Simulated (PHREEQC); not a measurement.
Solution (25 °C): 0.1 mol SrCl2, 0.0079 mol Na2SO4 and 9.7e-05 mol H4SiO4 per kg of water. Closed to the air; pH follows from the charge balance.

Model: ion-association model, phreeqc.dat, run in PHREEQC.

### Question
The ionic strength comes out as 0.306 mol/kgw. What activity coefficients do NaSO4-, Cl-, Na+, Sr+2, SO4-2 get?

### Answer
NaSO4- 0.72, Cl- 0.68, Na+ 0.73, Sr+2 0.29, SO4-2 0.25.

Precipitation was switched off in this run. Saturation is exceeded, for instance for Celestite; the values hold only as long as no solid forms.
